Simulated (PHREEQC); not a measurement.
Synthetic water in mg/kgw, 43 °C, pH 2.04, pe 11.5:

```tsv
constituent	mg/kgw
Na	49
K	20.5
Ca	182
Mg	4.76
Cl	53.9
S(6) as SO4	1360
Sr	0.693
Al	0.261
Mn(2)	1.1
N(5) as NO3	0.125
Ba	2.75
```

Valence states are taken as typed.

Equilibrium calculation in PHREEQC: ion-association model, wateq4f.dat.

Each row changes one thing in this solution. No solid was allowed to form.

```
case                                               ionic strength (mol/kgw)  SO4-2 (mol/kgw)  HSO4- (mol/kgw)  Ca+2 (mol/kgw)  K+ (mol/kgw)  Mg+2 (mol/kgw)  SI of Gypsum (CaSO4:2H2O)  SI of Barite (BaSO4)
-------------------------------------------------  ------------------------  ---------------  ---------------  --------------  ------------  --------------  -------------------------  --------------------
as made                                                              0.0305          0.00688          0.00567         0.00309      0.000508        0.000116                      -0.64                 +2.03
temperature from 43 to 90 °C at the same typed pH                    0.0259          0.00329          0.00958         0.00340             …        0.000109                      -0.75                 +1.60
all concentrations times 3 at the same typed pH                      0.0767           0.0211           0.0143               …       0.00146        0.000260                      +0.00                 +2.62
```

Question: What belongs in the gaps?

Answer: 
- temperature from 43 to 90 °C at the same typed pH, K+ (mol/kgw): 0.000509
- all concentrations times 3 at the same typed pH, Ca+2 (mol/kgw): 0.00735

Species that the database lacks are ignored. Some of these states are supersaturated (in Barite, for instance). Constants without temperature data keep their 25 °C values here.
